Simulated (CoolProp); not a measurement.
R1234yf at 298.15 K and 0.486 MPa is compressed adiabatically to 3.72 MPa with isentropic efficiency 0.7. Each further row changes one setting.

Model: reference Helmholtz-energy equation of state, Lemmon 2022, in CoolProp.

| case | work (kJ/kg) | final temperature (K) | final density (kg/m³) |
|---|---|---|---|
| as stated | 51.7 | 390.2 | 223 |
| efficiency 1 | 36.2 | 382.4 | 258 |
| efficiency 0.65 | 55.7 | 392.4 | 216 |
